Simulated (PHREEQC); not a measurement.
Predominance of Cu at 40 °C: total Cu 8e-07 mol/kgw, in an inert sodium salt; pH is set by adding NaOH or an inert acid, and the ionic strength runs from 0.0010 to 0.45 mol/kgw over the map. No CO2 enters from the air. The second axis is pe, inside the stability field of water, with full redox equilibrium. The run lets Tenorite, CuMetal, Cuprite precipitate or redissolve, and no other solid.  Each point names the form that holds most of the Cu.

All values are PHREEQC results (ion-association model, wateq4f.dat), not measurements.

### Question
Which form predominates at each of these points? (1) pH 7, pe 2 (Eh 0.12 V); (2) pH 13, pe -10 (Eh -0.62 V); (3) pH 1, pe 12.5 (Eh 0.78 V); (4) pH 2, pe 11 (Eh 0.68 V); (5) pH 10, pe 6.5 (Eh 0.40 V); (6) pH 6, pe -2.5 (Eh -0.16 V).

### Answer
(1) Cuprite (solid); (2) CuMetal (solid); (3) Cu+2; (4) Cu+2; (5) Tenorite (solid); (6) CuMetal (solid).

Phases and species missing from the database can't appear, and slow reactions may keep a real system off this map. Constants without temperature data keep their 25 °C values here.
